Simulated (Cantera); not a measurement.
Input (Python, Cantera) and output of one run.

```python
import numpy as np
import cantera as ct

gas_names = """
    C CCL CCLF3 CCL2 CCL2F2 CCL3 CCL3F CCL4 CF CF2 CF3 CF4 C2 C2CL2 C2CL4 C2CL6 C2F2 C2F4 C3 C4 C5 CL
    CLF CLF3 CL2 F F2
""".split()
cond_names = """
    C(gr)
""".split()


def load(file, names, dense=False):
    # The tables refer to 1 bar. Condensed volumes are neglected.
    table = {s.name: s for s in ct.Species.list_from_file(file)}
    out = []
    for n in names:
        d = dict(table[n].input_data)
        d["thermo"] = dict(d["thermo"], **{"reference-pressure": 1e5})
        if dense:
            d["equation-of-state"] = {"model": "constant-volume", "density": "1e6 g/cm^3"}
        out.append(ct.Species.from_dict(d))
    return out


gas = ct.Solution(thermo="ideal-gas", species=load("nasa_gas.yaml", gas_names))
cond = {s.name: ct.Solution(thermo="fixed-stoichiometry", species=[s], name=s.name)
        for s in load("nasa_condensed.yaml", cond_names, dense=True)}
atoms = {
    'CCl4': {'C': 1, 'CL': 4},
    'F2': {'F': 2},
}
top_T = {'C(gr)': 4500}  # K; cautious upper limits of use, not melting points


def equilibrate(T, P, feed):
    n = {}
    for name, mol in feed.items():
        for a, k in atoms[name].items():
            n[a] = n.get(a, 0.0) + k * mol
    gas.TPX = T, P, n
    mass = sum(n.values()) * gas.mean_molecular_weight
    gas.equilibrate("TP")
    valid = [c for c in cond.values() if c.min_temp <= T <= top_T.get(c.name, c.max_temp)]
    mix = ct.Mixture([(gas, mass / gas.mean_molecular_weight)] + [(c, 0.0) for c in valid])
    mix.T, mix.P = T, P
    mix.equilibrate("TP", solver="vcs", rtol=1e-11, max_steps=5000)
    return mix


results = []
feed = {'CCl4': 1, 'F2': 0.35}  # mol
T = 1150  # K
P = 2.4  # Pa
mix = equilibrate(T, P, feed)
results.append((T, P, feed, dict(zip(mix.species_names, mix.species_moles))))
x = sorted(zip(gas.X, gas.species_names), reverse=True)
print(f"T = {T:g} K  P = {P:g} Pa  gas = {mix.phase_moles(0):.4g} mol")
print("   x: " + "  ".join(f"{s} {v:.3e}" for v, s in x if v > 1e-05))
print("   condensed (mol): " + ("  ".join(f"{mix.phase(i).name} {mix.phase_moles(i):.4g}"
      for i in range(1, mix.n_phases) if mix.phase_moles(i) > 1e-12) or "none"))
```

It prints:

```
T = 1150 K  P = 2.4 Pa  gas = 2.73 mol
   x: CL2 5.287e-01  CL 4.070e-01  CF4 6.332e-02  CCLF3 1.041e-03  CCL2F2 1.852e-05
   condensed (mol): C(gr) 0.8243
```

Method: chemical equilibrium by Gibbs-energy minimisation in Cantera with the NASA 1993 tables (ideal gas, pure condensed phases). Gases not in the tables: C2F6 and larger saturated fluorocarbons.
